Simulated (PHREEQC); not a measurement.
PHREEQC input (ion-association model, phreeqc.dat):

```
SOLUTION 1
  temp 25
  units mmol/kgw
  pH 7 charge
  Cl 36
  Mg 18
  Si 0.026
END
```

Output:

```
Initial solution 1.

-----------------------------Solution composition------------------------------

	Elements           Molality       Moles

	Cl                3.600e-02   3.600e-02
	Mg                1.800e-02   1.800e-02
	Si                2.600e-05   2.600e-05

----------------------------Description of solution----------------------------

                                       pH  =   6.667      Charge balance
                                       pe  =   4.000
    Specific Conductance (µS/cm,  25°C)  = 3810
                        Density (g/cm³)  =   0.99848
                               Volume (L)  =   1.00324
                        Activity of water  =   0.999
                 Ionic strength (mol/kgw)  =   5.400e-02
                       Mass of water (kg)  =   1.000e+00
                 Total alkalinity (eq/kg)  =  -8.943e-18
                       Temperature (°C)  =  25.00
                  Electrical balance (eq)  =  -9.373e-17
 Percent error, 100*(Cat-|An|)/(Cat+|An|)  =  -0.00
                               Iterations  =   4
                                  Total H  = 1.110125e+02
                                  Total O  = 5.550632e+01

----------------------------Distribution of species----------------------------

                                               Log       Log       Log    mole V
   Species          Molality    Activity  Molality  Activity     Gamma  cm³/mol

   H+              2.533e-07   2.154e-07    -6.596    -6.667    -0.070      0.00
   OH-             5.822e-08   4.694e-08    -7.235    -7.328    -0.094     -3.86
   H2O             5.551e+01   9.991e-01     1.744    -0.000     0.000     18.07
Cl            3.600e-02
   Cl-             3.600e-02   2.914e-02    -1.444    -1.536    -0.092     18.26
H(0)          6.490e-25
   H2              3.245e-25   3.286e-25   -24.489   -24.483     0.005     28.61
Mg            1.800e-02
   Mg+2            1.800e-02   8.554e-03    -1.745    -2.068    -0.323    -21.30
   MgOH+           1.729e-07   1.440e-07    -6.762    -6.842    -0.079     (0)
O(0)          0.000e+00
   O2              0.000e+00   0.000e+00   -43.419   -43.414     0.005     30.40
Si            2.600e-05
   H4SiO4          2.598e-05   2.630e-05    -4.585    -4.580     0.005     52.08
   H3SiO4-         2.219e-08   1.800e-08    -7.654    -7.745    -0.091     28.16
   H2SiO4-2        1.231e-14   5.684e-15   -13.910   -14.245    -0.336     (0)

------------------------------Saturation indices-------------------------------

  Phase               SI** log IAP   log K(298 K,   1 atm)

  Chalcedony       -1.03     -4.58   -3.55  SiO2
  Chrysotile       -7.56     24.64   32.20  Mg3Si2O5(OH)4
  H2(g)           -21.38    -24.48   -3.10  H2
  H2O(g)           -1.50     -0.00    1.50  H2O
  O2(g)           -40.52    -43.41   -2.89  O2
  Quartz           -0.60     -4.58   -3.98  SiO2
  Sepiolite        -6.97      8.79   15.76  Mg2Si3O7.5OH:3H2O
  Sepiolite(d)     -9.87      8.79   18.66  Mg2Si3O7.5OH:3H2O
  SiO2(a)          -1.87     -4.58   -2.71  SiO2
  Talc             -5.92     15.48   21.40  Mg3Si4O10(OH)2

**For a gas, SI = log10(fugacity). Fugacity = pressure * phi / 1 atm.
  For ideal gases, phi = 1.
```

No solid was allowed to form. Rows of some solids may be left out of the saturation table. The pe isn't typed and stays at its default of 4, so the indices of metals, sulfur and redox gases mean little.
